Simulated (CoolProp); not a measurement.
A single-stage vapour-compression cycle with the fluid: evaporating at 292.15 K (dew point), condensing at 355.15 K (bubble point), superheat 8 K, subcooling 8 K, compressor efficiency 0.65, no pressure losses. The same conditions are run with several fluids, on thermodynamics alone (safety and materials aside).

The numbers come from the reference Helmholtz-energy equation of state of each fluid (cyclopropane: Polt 1992; R113: Marx 1992; R236EA: Rui 2013; R1234ze(E): Thol 2016; R1233zd(E): Akasaka 2022; propane: Lemmon 2009) in CoolProp. The equations of Platzer and Polt are older, rougher fits.

```csv
fluid,cooling COP,pressure ratio,discharge temperature (K),refrigerating effect (kJ/kg),volumetric capacity (kJ/m³)
cyclopropane,2.31,4.28,396.5,289,3340
R113,2.45,7.94,368.4,107,287
R236EA,2.17,6.32,361.7,94.1,1010
R1234ze(E),2.05,5.06,372.5,97.8,2060
R1233zd(E),2.39,6.60,375.4,132,752
propane,1.94,3.99,380.2,197,3310
```
